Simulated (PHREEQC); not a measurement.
PHREEQC input (ion-association model, phreeqc.dat):

```
SOLUTION 1
  temp 50
  units mol/kgw
  pH 7 charge
  F 0.0415
  Si 0.0016
  B 0.007
  N(5) 0.18
END
```

Output (species under 1e-10 mol/kgw left out):

```
Initial solution 1.

-----------------------------Solution composition------------------------------

	Elements           Molality       Moles

	B                 7.000e-03   7.000e-03
	F                 4.150e-02   4.150e-02
	N(5)              1.800e-01   1.800e-01
	Si                1.600e-03   1.600e-03

----------------------------Description of solution----------------------------

                                       pH  =   0.828      Charge balance
                                       pe  =   4.000
    Specific Conductance (µS/cm,  50°C)  = 100126
                        Density (g/cm³)  =   0.99436
                               Volume (L)  =   1.01816
                        Activity of water  =   0.993
                 Ionic strength (mol/kgw)  =   1.884e-01
                       Mass of water (kg)  =   1.000e+00
                 Total alkalinity (eq/kg)  =  -2.215e-01
                       Temperature (°C)  =  50.00
                  Electrical balance (eq)  =   1.695e-11
 Percent error, 100*(Cat-|An|)/(Cat+|An|)  =   0.00
                               Iterations  =  10
                                  Total H  = 1.112227e+02
                                  Total O  = 5.605428e+01

----------------------------Distribution of species----------------------------

                                               Log       Log       Log    mole V
   Species          Molality    Activity  Molality  Activity     Gamma  cm³/mol

   H+              1.873e-01   1.485e-01    -0.727    -0.828    -0.101      0.00
   H2O             5.551e+01   9.934e-01     1.744    -0.003     0.000     18.23
B             7.000e-03
   BF4-            4.841e-03   3.576e-03    -2.315    -2.447    -0.132     (0)
   H3BO3           1.929e-03   2.015e-03    -2.715    -2.696     0.019     40.67
   BF3OH-          1.888e-04   1.395e-04    -3.724    -3.856    -0.132     (0)
   BF2(OH)2-       4.047e-05   2.989e-05    -4.393    -4.524    -0.132     (0)
   BF(OH)3-        6.001e-08   4.432e-08    -7.222    -7.353    -0.132     (0)
F             4.150e-02
   HF              1.483e-02   1.549e-02    -1.829    -1.810     0.019     13.33
   BF4-            4.841e-03   3.576e-03    -2.315    -2.447    -0.132     (0)
   SiF6-2          1.098e-03   3.172e-04    -2.960    -3.499    -0.539     45.02
   BF3OH-          1.888e-04   1.395e-04    -3.724    -3.856    -0.132     (0)
   F-              6.190e-05   4.340e-05    -4.208    -4.362    -0.154     -1.03
   BF2(OH)2-       4.047e-05   2.989e-05    -4.393    -4.524    -0.132     (0)
   HF2-            3.948e-06   2.916e-06    -5.404    -5.535    -0.132     23.10
   BF(OH)3-        6.001e-08   4.432e-08    -7.222    -7.353    -0.132     (0)
N(5)          1.800e-01
   NO3-            1.800e-01   1.240e-01    -0.745    -0.907    -0.162     31.61
Si            1.600e-03
   SiF6-2          1.098e-03   3.172e-04    -2.960    -3.499    -0.539     45.02
   H4SiO4          5.025e-04   5.248e-04    -3.299    -3.280     0.019     50.51

------------------------------Saturation indices-------------------------------

  Phase               SI** log IAP   log K(323 K,   1 atm)

  Chalcedony        0.01     -3.27   -3.28  SiO2
  H2(g)            -9.77    -12.91   -3.14  H2
  H2O(g)           -0.92     -0.00    0.92  H2O
  O2(g)           -56.10    -59.13   -3.03  O2
  Quartz            0.37     -3.27   -3.64  SiO2
  SiO2(a)          -0.75     -3.27   -2.52  SiO2

**For a gas, SI = log10(fugacity). Fugacity = pressure * phi / 1 atm.
  For ideal gases, phi = 1.
```

No solid was allowed to form. The solution is supersaturated, for example in Quartz (slow to form), so a real one may precipitate; this is no full list. Away from 25 °C the constants follow the database's enthalpies or fits; those with neither stay at their 25 °C values. SiF6-2 is the database's only silicon fluoride. Real BF4- forms and hydrolyses slowly; the run takes it at equilibrium. Rows of some solids may be left out of the saturation table. The pe isn't typed and stays at its default of 4, so the indices of metals, sulfur and redox gases mean little. Solids whose constants lack an enthalpy keep their 25 °C log K in the table.
